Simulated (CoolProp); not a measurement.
The fluid at 293.15 K and 6.02 MPa flows at 0.079 m/s in a round tube of 1 mm bore and 0.25 µm roughness, fully developed (64/Re and Nu = 3.66 if laminar; Colebrook and Gnielinski if turbulent). The same conditions are run with several fluids, on thermodynamics alone (safety and materials aside).

Model: reference Helmholtz-energy equation of state of each fluid (CHF3 (R23): Penoncello 2003; ammonia: Gao 2020; isobutane: Bücker 2006; n-decane: Lemmon 2006; R141b: Lemmon 2006), in CoolProp.

Task: Rank CHF3 (R23), ammonia, isobutane, n-decane, R141b by Reynolds number, highest first.

Result: CHF3 (R23) (998), ammonia (340), isobutane (257), R141b (215), n-decane (59.3)

| fluid | Darcy friction factor | pressure drop (Pa/m) | heat-transfer coefficient (W/(m² K)) | mass flow (kg/h) |
|---|---|---|---|---|
| CHF3 (R23) | 0.0642 | 185 | 254 | 0.206 |
| ammonia | 0.188 | 361 | 1860 | 0.137 |
| isobutane | 0.249 | 440 | 348 | 0.127 |
| n-decane | 1.08 | 2480 | 487 | 0.164 |
| R141b | 0.297 | 1160 | 346 | 0.280 |

Transport values come from each fluid's own correlations; those of R141b are estimates that may be off by 10 % or more.
